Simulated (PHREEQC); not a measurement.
A solution holds 0.0023 mol/kgw HF, 0.17 mol/kgw NH4F and 3.9e-05 mol/kgw H2SiF6, at 25 °C. Closed to the air; pH follows from the charge balance.

All values are PHREEQC results (ion-association model, wateq4f.dat), not measurements.

Task: Give the saturation index SI = log(IAP/K) of Quartz (SiO2), Chalcedony (SiO2), before anything precipitates. Which could form?

Result: Quartz -5.25; Chalcedony -5.68. All of them are undersaturated. (pH 5.09.)

SiF6-2 is the database's only silicon fluoride.

A positive SI says that a solid can form, not how fast.
